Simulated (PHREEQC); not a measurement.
PHREEQC input (ion-association model, phreeqc.dat):

```
SOLUTION 1
  temp 60
  units mol/kgw
  pH 7 charge
  P 0.0049
  Na 0.0049
  S(6) 5e-05
  Si 1.5e-06
END
```

Output (species under 1e-10 mol/kgw left out):

```
Initial solution 1.

-----------------------------Solution composition------------------------------

	Elements           Molality       Moles

	Na                4.900e-03   4.900e-03
	P                 4.900e-03   4.900e-03
	S(6)              5.000e-05   5.000e-05
	Si                1.500e-06   1.500e-06

----------------------------Description of solution----------------------------

                                       pH  =   4.274      Charge balance
                                       pe  =   4.000
    Specific Conductance (µS/cm,  60°C)  = 770
                        Density (g/cm³)  =   0.98362
                               Volume (L)  =   1.01726
                        Activity of water  =   1.000
                 Ionic strength (mol/kgw)  =   5.013e-03
                       Mass of water (kg)  =   1.000e+00
                 Total alkalinity (eq/kg)  =  -1.000e-04
                       Temperature (°C)  =  60.00
                  Electrical balance (eq)  =   1.794e-11
 Percent error, 100*(Cat-|An|)/(Cat+|An|)  =   0.00
                               Iterations  =   9
                                  Total H  = 1.110223e+02
                                  Total O  = 5.552602e+01

----------------------------Distribution of species----------------------------

                                               Log       Log       Log    mole V
   Species          Molality    Activity  Molality  Activity     Gamma  cm³/mol

   H+              5.728e-05   5.323e-05    -4.242    -4.274    -0.032      0.00
   OH-             1.969e-09   1.813e-09    -8.706    -8.741    -0.036     -3.90
   H2O             5.551e+01   9.998e-01     1.744    -0.000     0.000     18.32
Na            4.900e-03
   Na+             4.899e-03   4.521e-03    -2.310    -2.345    -0.035     -0.22
   NaSO4-          1.054e-06   9.742e-07    -5.977    -6.011    -0.034     11.78
   NaHPO4-         5.933e-08   5.483e-08    -7.227    -7.261    -0.034     33.03
P             4.900e-03
   H2PO4-          4.841e-03   4.473e-03    -2.315    -2.349    -0.034     32.23
   H3PO4           5.087e-05   5.093e-05    -4.294    -4.293     0.001     48.67
   HPO4-2          8.550e-06   6.219e-06    -5.068    -5.206    -0.138      4.88
   NaHPO4-         5.933e-08   5.483e-08    -7.227    -7.261    -0.034     33.03
S(6)          5.000e-05
   SO4-2           4.848e-05   3.525e-05    -4.314    -4.453    -0.138     16.20
   NaSO4-          1.054e-06   9.742e-07    -5.977    -6.011    -0.034     11.78
   HSO4-           4.658e-07   4.295e-07    -6.332    -6.367    -0.035     41.43
Si            1.500e-06
   H4SiO4          1.500e-06   1.502e-06    -5.824    -5.823     0.001     50.07

------------------------------Saturation indices-------------------------------

  Phase               SI** log IAP   log K(333 K,   1 atm)

  Chalcedony       -2.64     -5.82   -3.19  SiO2
  H2(g)           -16.69    -19.83   -3.14  H2
  H2O(g)           -0.71     -0.00    0.71  H2O
  O2(g)           -39.54    -42.61   -3.06  O2
  Quartz           -2.30     -5.82   -3.52  SiO2
  SiO2(a)          -3.37     -5.82   -2.45  SiO2

**For a gas, SI = log10(fugacity). Fugacity = pressure * phi / 1 atm.
  For ideal gases, phi = 1.
```

Precipitation was switched off in this run. Species that the database lacks are ignored. Constants without temperature data keep their 25 °C values here. Rows of some solids may be left out of the saturation table. The pe isn't typed and stays at its default of 4, so the indices of metals, sulfur and redox gases mean little. Solids whose constants lack an enthalpy keep their 25 °C log K in the table.
